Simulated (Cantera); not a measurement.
Input (Python, Cantera) and output of one run.

```python
import numpy as np
import cantera as ct

gas_names = """
    N2O N H2O NH3 VO2
""".split()
cond_names = """
    VO(s) VO(L) V2O3(s) V2O3(L) V(cr) V(L)
""".split()


# ... load() reads the species with a 1 bar reference pressure and builds the phases ...
species = {s.name: s for s in load("nasa_gas.yaml", gas_names) + load("nasa_condensed.yaml", cond_names)}
# Each term lists the table entries of one substance; the one whose range holds T is used.
reactions = {
    'N2O(g) + 2 VO = 2 N(g) + V2O3':
        [(-1, ['N2O']), (-2, ['VO(s)', 'VO(L)']), (2, ['N']), (1, ['V2O3(s)', 'V2O3(L)'])],
    '3 V + 6 H2O(g) + 4 N(g) = 4 NH3(g) + 3 VO2(g)':
        [(-3, ['V(cr)', 'V(L)']), (-6, ['H2O']), (-4, ['N']), (4, ['NH3']), (3, ['VO2'])],
}


def pick(names, T):
    return next(species[n] for n in names if species[n].thermo.min_temp <= T <= species[n].thermo.max_temp)


results = []
for label, terms in reactions.items():
    print(label)
    print("     T/K   dH/kJ  dS/(J/K)   dG/kJ   log10 K")
    for T in [300, 1098, 1198, 1298, 1398, 1498, 1598]:
        used = [(nu, pick(names, T)) for nu, names in terms]
        dH = sum(nu * s.thermo.h(T) for nu, s in used) / 1e6
        dS = sum(nu * s.thermo.s(T) for nu, s in used) / 1e3
        dG = dH - T * dS / 1e3
        logK = -dG * 1e6 / (ct.gas_constant * T * np.log(10))
        results.append((label, T, dH, dS, dG, logK, [s.name for _, s in used]))
        print(f"{T:8g} {dH:8.1f} {dS:8.1f} {dG:8.1f} {logK:8.2f}")
```

Output:

```
N2O(g) + 2 VO = 2 N(g) + V2O3
     T/K   dH/kJ  dS/(J/K)   dG/kJ   log10 K
     300    508.6    106.7    476.5   -82.97
    1098    516.8    122.6    382.2   -18.18
    1198    517.0    122.8    369.9   -16.13
    1298    517.1    122.8    357.6   -14.39
    1398    517.0    122.8    345.4   -12.90
    1498    517.0    122.7    333.1   -11.61
    1598    516.8    122.7    320.8   -10.49
3 V + 6 H2O(g) + 4 N(g) = 4 NH3(g) + 3 VO2(g)
     T/K   dH/kJ  dS/(J/K)   dG/kJ   log10 K
     300  -1321.6   -266.6  -1241.6   216.18
    1098  -1357.6   -333.4   -991.5    47.17
    1198  -1360.6   -336.1   -958.0    41.77
    1298  -1363.8   -338.6   -924.2    37.19
    1398  -1367.2   -341.1   -890.3    33.26
    1498  -1370.8   -343.6   -856.0    29.85
    1598  -1374.6   -346.1   -821.5    26.85
```

Source: NASA polynomial tables (part measured, part estimated), evaluated in Cantera. VO: taken at fixed stoichiometry. Condensed species are held in their standard states even where they would react or evaporate.
